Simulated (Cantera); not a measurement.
Cantera run, input and output.

```python
import numpy as np
import cantera as ct

gas = ct.Solution("gri30.yaml")
gas.TPX = 723, 520000, {'C2H4': 1, 'O2': 2.14, 'N2': 8.06}
flame = ct.FreeFlame(gas, width=0.013)
flame.set_refine_criteria(ratio=3, slope=0.08, curve=0.16)
flame.transport_model = "mixture-averaged"
flame.solve(loglevel=0, auto=True)
z, T = flame.grid, flame.T
thick = (T[-1] - T[0]) / np.gradient(T, z).max()
show = ['C2H4', 'O2', 'O', 'NO', 'OH', 'CO2']
print(f"laminar burning velocity  {flame.velocity[0] * 100:.3f} cm/s")
print(f"burnt temperature         {T[-1]:.1f} K")
print(f"thermal thickness         {thick * 1e3:.4f} mm")
print(f"grid points               {len(z)}")
z0 = z[flame.heat_release_rate.argmax()]
print(f"{'z/mm':>9s}{'T/K':>9s}{'u/(m/s)':>9s}" + "".join(f"{s:>11s}" for s in show))
rows = []
for k in (-3, -2, -1.5, -1, -0.5, -0.25, 0, 0.25, 0.5, 1, 2, 4, 8):
    zz = z0 + k * thick
    rows.append([k * thick, np.interp(zz, z, T), np.interp(zz, z, flame.velocity),
                 *(np.interp(zz, z, flame.X[gas.species_index(s)]) for s in show)])
    print(f"{rows[-1][0] * 1e3:9.3f}{rows[-1][1]:9.1f}{rows[-1][2]:9.3f}" + "".join(f"{x:11.3e}" for x in rows[-1][3:]))
```

It prints:

```
laminar burning velocity  291.151 cm/s
burnt temperature         2548.3 K
thermal thickness         0.0471 mm
grid points               150
     z/mm      T/K  u/(m/s)       C2H4         O2          O         NO         OH        CO2
   -0.141    723.0    2.913  8.924e-02  1.910e-01  6.598e-13  2.276e-11  1.055e-11  1.116e-08
   -0.094    723.3    2.919  8.910e-02  1.906e-01  1.299e-10  4.888e-10  2.359e-09  3.591e-07
   -0.071    724.8    2.930  8.888e-02  1.901e-01  1.789e-09  2.655e-09  3.264e-08  2.372e-06
   -0.047    737.6    2.998  8.808e-02  1.880e-01  5.177e-08  2.448e-08  9.133e-07  2.926e-05
   -0.024    931.7    3.858  7.846e-02  1.686e-01  7.258e-06  6.542e-07  8.131e-05  9.508e-04
   -0.012   1309.0    5.541  5.488e-02  1.307e-01  1.128e-04  3.159e-06  5.247e-04  4.285e-03
    0.000   1742.1    7.567  2.290e-02  8.272e-02  4.790e-04  1.011e-05  1.437e-03  1.072e-02
    0.012   2055.8    9.082  4.766e-03  4.590e-02  8.412e-04  2.567e-05  2.930e-03  1.866e-02
    0.024   2235.3    9.929  5.023e-04  2.386e-02  1.259e-03  5.059e-05  4.773e-03  2.695e-02
    0.047   2349.9   10.416  1.685e-06  7.277e-03  1.825e-03  1.018e-04  7.048e-03  4.109e-02
    0.094   2398.7   10.570  1.286e-10  2.453e-03  1.575e-03  1.441e-04  7.087e-03  5.298e-02
    0.188   2443.9   10.729  4.064e-14  1.435e-03  1.032e-03  1.642e-04  6.001e-03  5.639e-02
    0.377   2488.0   10.890  3.588e-18  7.971e-04  5.614e-04  1.800e-04  4.620e-03  5.713e-02
```

Model: GRI-Mech 3.0 (53 species, 325 reactions), integrated in Cantera. GRI-Mech 3.0 was tuned for natural gas; its chemistry of ethylene as a main component is partial and can be far from experiment. Burning velocities carry a grid error of a few per cent, more on coarse grids.
